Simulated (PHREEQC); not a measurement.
Part of a PHREEQC output (Pitzer model, pitzer.dat) (species under 1e-09 mol/kgw left out):

```
Initial solution 1.

-----------------------------Solution composition------------------------------

	Elements           Molality       Moles

	C(4)              7.290e-02   7.290e-02
	K                 9.900e-03   9.900e-03
	Na                1.260e-01   1.260e-01

----------------------------Description of solution----------------------------

                                       pH  =  10.714      Charge balance
                                       pe  =   4.000
    Specific Conductance (µS/cm,  20°C)  = 10301
                        Density (g/cm³)  =   1.00584
                               Volume (L)  =   1.00183
                        Activity of water  =   0.997
                 Ionic strength (mol/kgw)  =   1.984e-01
                       Mass of water (kg)  =   1.000e+00
                 Total alkalinity (eq/kg)  =   1.359e-01
                       Total CO2 (mol/kg)  =   7.290e-02
                       Temperature (°C)  =  20.00
                  Electrical balance (eq)  =  -5.445e-13
 Percent error, 100*(Cat-|An|)/(Cat+|An|)  =  -0.00
                               Iterations  =  13
                         Gamma iterations  =   3
                      Osmotic coefficient  =   0.83464
                         Density of water  =   0.99820
                                  Total H  = 1.110233e+02
                                  Total O  = 5.572540e+01

----------------------------Distribution of species----------------------------

                                                    MacInnes  MacInnes
                                MacInnes       Log       Log       Log    mole V
   Species          Molality    Activity  Molality  Activity     Gamma  cm³/mol

   OH-             4.832e-04   3.530e-04    -3.316    -3.452    -0.136     -3.74
   H2O             5.551e+01   9.969e-01     1.744    -0.001     0.000     18.05
C(4)          7.290e-02
   CO3-2           6.252e-02   1.718e-02    -1.204    -1.765    -0.561     -2.70
   HCO3-           1.038e-02   8.077e-03    -1.984    -2.093    -0.109     25.06
   CO2             3.603e-07   3.685e-07    -6.443    -6.434     0.010     34.19
K             9.900e-03
   K+              9.900e-03   7.090e-03    -2.004    -2.149    -0.145      9.16
Na            1.260e-01
   Na+             1.260e-01   8.973e-02    -0.900    -1.047    -0.147     -1.20

------------------------------Saturation indices-------------------------------

  Phase               SI** log IAP   log K(293 K,   1 atm)

  CO2(g)           -5.03     -6.43   -1.41  CO2
  H2O(g)           -1.63     -0.00    1.63  H2O
  Kalicinite       -4.69    -14.63   -9.94  KHCO3
  Nahcolite        -2.78    -13.53  -10.74  NaHCO3
  Natron           -3.05     -3.87   -0.82  Na2CO3:10H2O
  Trona            -6.00    -17.39  -11.38  Na3H(CO3)2:2H2O

**For a gas, SI = log10(fugacity). Fugacity = pressure * phi / 1 atm.
  For ideal gases, phi = 1.
```

**Question.** What share of the C does its main species hold, and what mean charge does dissolved C carry?

**Answer.** CO3-2 holds 86 % of the C; over all its species the charge per C is -1.86.

This is a speciation only: nothing precipitates in the calculation. Rows of some solids may be left out of the saturation table. The pe isn't typed and stays at its default of 4, so the indices of metals, sulfur and redox gases mean little.
